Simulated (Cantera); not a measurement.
A Cantera script and what it prints.

```python
import numpy as np
import cantera as ct

gas_names = """
    C CCL CCL2 CCL3 CCL4 CH CHCL CHCL3 CH2 CH2CL2 CH3 CH3CL CH4 C2 C2CL2 C2CL4 C2CL6 C2H C2HCL
    C2H2,acetylene C2H2,vinylidene C2H3,vinyl C2H4 C2H5 C2H6 C3 C3H3,propargyl C3H4,allene C3H4,propyne
    C3H4,cyclo- C3H5,allyl C3H6,propylene C3H6,cyclo- C3H7,n-propyl C3H7,i-propyl C3H8 C4 C4H2
    C4H4,1,3-cyclo- C4H6,butadiene C4H6,2-butyne C4H6,cyclo- C4H8,1-butene C4H8,cis2-buten
    C4H8,tr2-butene C4H8,isobutene C4H8,cyclo- C4H9,n-butyl C4H9,i-butyl C4H9,s-butyl C4H9,t-butyl
    C4H10,isobutane C4H10,n-butane C5 C5H6,1,3cyclo- C5H8,cyclo- C5H10,1-pentene C5H10,cyclo-
    C5H11,pentyl C5H11,t-pentyl C5H12,n-pentane C5H12,i-pentane CH3C(CH3)2CH3 C6H2 C6H5,phenyl C6H6
    C6H10,cyclo- C6H12,1-hexene C6H12,cyclo- C6H13,n-hexyl C7H7,benzyl C7H8 C7H14,1-heptene
    C7H15,n-heptyl C7H16,n-heptane C8H8,styrene C8H10,ethylbenz C8H16,1-octene C8H17,n-octyl
    C8H18,isooctane C8H18,n-octane C9H19,n-nonyl C10H8,naphthale C10H21,n-decyl C12H9,o-bipheny
    C12H10,bipheny CL CL2 H HCL H2
""".split()
cond_names = """
    C(gr) C6H6(L) C7H8(L) C8H18(L),n-octa
""".split()


def load(file, names, dense=False):
    # The tables refer to 1 bar. Condensed volumes are neglected.
    table = {s.name: s for s in ct.Species.list_from_file(file)}
    out = []
    for n in names:
        d = dict(table[n].input_data)
        d["thermo"] = dict(d["thermo"], **{"reference-pressure": 1e5})
        if dense:
            d["equation-of-state"] = {"model": "constant-volume", "density": "1e6 g/cm^3"}
        out.append(ct.Species.from_dict(d))
    return out


gas = ct.Solution(thermo="ideal-gas", species=load("nasa_gas.yaml", gas_names))
cond = {s.name: ct.Solution(thermo="fixed-stoichiometry", species=[s], name=s.name)
        for s in load("nasa_condensed.yaml", cond_names, dense=True)}
atoms = {
    'CCl4': {'C': 1, 'CL': 4},
    'H2': {'H': 2},
}
top_T = {'C(gr)': 4500}  # K; cautious upper limits of use, not melting points


def equilibrate(T, P, feed):
    n = {}
    for name, mol in feed.items():
        for a, k in atoms[name].items():
            n[a] = n.get(a, 0.0) + k * mol
    gas.TPX = T, P, n
    mass = sum(n.values()) * gas.mean_molecular_weight
    gas.equilibrate("TP")
    valid = [c for c in cond.values() if c.min_temp <= T <= top_T.get(c.name, c.max_temp)]
    mix = ct.Mixture([(gas, mass / gas.mean_molecular_weight)] + [(c, 0.0) for c in valid])
    mix.T, mix.P = T, P
    mix.equilibrate("TP", solver="vcs", rtol=1e-11, max_steps=5000)
    return mix


results = []
feed = {'CCl4': 1, 'H2': 0.38}  # mol
P = 2.1  # Pa
for T in [2448, 2473, 2498, 2523, 2548, 2573, 2598, 2623, 2648, 2673]:
    mix = equilibrate(T, P, feed)
    results.append((T, P, feed, dict(zip(mix.species_names, mix.species_moles))))

top = {s: max(r[3][s] / sum(r[3][g] for g in gas_names) for r in results) for s in gas_names}
cols = sorted((s for s in top if top[s] > 0.001), key=lambda s: -top[s])[:7]
seen = [c for c in cond_names if any(r[3].get(c, 0) > 1e-12 for r in results)]
print("log10 of partial pressures in bar; condensed amounts in mol")
print(f"{'T/K':>10s}" + "".join(f"{s[:9]:>10s}" for s in cols + seen))
for T, P, feed, n in results:
    ng = sum(n[g] for g in gas_names)
    print(f"{T:10.4g}" + "".join(f"{np.log10(max(n[s] / ng * P / 1e5, 1e-99)):10.3f}" for s in cols)
          + "".join(f"{n.get(c, 0):10.4g}" for c in seen))
```

Result:

```
log10 of partial pressures in bar; condensed amounts in mol
       T/K        CL         H        C3         C       HCL        C2        H2     C(gr)
      2448    -4.760    -5.509    -6.663    -7.096    -6.719    -7.702    -7.617    0.8225
      2473    -4.763    -5.507    -6.488    -6.942    -6.817    -7.526    -7.711    0.7336
      2498    -4.768    -5.507    -6.317    -6.791    -6.918    -7.353    -7.808     0.602
      2523    -4.775    -5.510    -6.150    -6.643    -7.021    -7.183    -7.909    0.4071
      2548    -4.785    -5.517    -5.986    -6.498    -7.130    -7.017    -8.016    0.1173
      2573    -4.789    -5.520    -5.944    -6.395    -7.228    -6.934    -8.112         0
      2598    -4.790    -5.519    -5.959    -6.313    -7.317    -6.889    -8.200         0
      2623    -4.792    -5.520    -5.978    -6.234    -7.405    -6.848    -8.288         0
      2648    -4.794    -5.520    -5.999    -6.158    -7.493    -6.810    -8.375         0
      2673    -4.795    -5.521    -6.024    -6.084    -7.579    -6.775    -8.462         0
```

These are equilibrium values from Cantera (NASA tables, ideal gas, pure condensed phases), not measurements of a reactor.
